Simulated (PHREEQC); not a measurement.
PHREEQC input (ion-association model, phreeqc.dat):

```
SOLUTION 1
  temp 25
  units mol/kgw
  pH 7 charge
  F 0.00015
  N(-3) 7.5e-05
END
```

Output (species under 1e-08 mol/kgw left out):

```
Initial solution 1.

-----------------------------Solution composition------------------------------

	Elements           Molality       Moles

	F                 1.500e-04   1.500e-04
	N(-3)             7.500e-05   7.500e-05

----------------------------Description of solution----------------------------

                                       pH  =   4.210      Charge balance
                                       pe  =   4.000
    Specific Conductance (µS/cm,  25°C)  = 34
                        Density (g/cm³)  =   0.99705
                               Volume (L)  =   1.00297
                        Activity of water  =   1.000
                 Ionic strength (mol/kgw)  =   1.375e-04
                       Mass of water (kg)  =   1.000e+00
                 Total alkalinity (eq/kg)  =  -7.500e-05
                       Temperature (°C)  =  25.00
                  Electrical balance (eq)  =   9.093e-17
 Percent error, 100*(Cat-|An|)/(Cat+|An|)  =   0.00
                               Iterations  =   9
                                  Total H  = 1.110128e+02
                                  Total O  = 5.550622e+01

----------------------------Distribution of species----------------------------

                                               Log       Log       Log    mole V
   Species          Molality    Activity  Molality  Activity     Gamma  cm³/mol

   H+              6.246e-05   6.163e-05    -4.204    -4.210    -0.006      0.00
   H2O             5.551e+01   1.000e+00     1.744    -0.000     0.000     18.07
F             1.500e-04
   F-              1.375e-04   1.356e-04    -3.862    -3.868    -0.006     -1.33
   HF              1.253e-05   1.253e-05    -4.902    -4.902     0.000     12.50
N(-3)         7.500e-05
   NH4+            7.500e-05   7.398e-05    -4.125    -4.131    -0.006     17.94

------------------------------Saturation indices-------------------------------

  Phase               SI** log IAP   log K(298 K,   1 atm)

  H2(g)           -16.47    -19.57   -3.10  H2
  H2O(g)           -1.50     -0.00    1.50  H2O
  NH3(g)          -10.96     -9.16    1.80  NH3
  O2(g)           -50.35    -53.24   -2.89  O2

**For a gas, SI = log10(fugacity). Fugacity = pressure * phi / 1 atm.
  For ideal gases, phi = 1.
```

This is a speciation only: nothing precipitates in the calculation. Rows of some solids may be left out of the saturation table. The pe isn't typed and stays at its default of 4, so the indices of metals, sulfur and redox gases mean little.
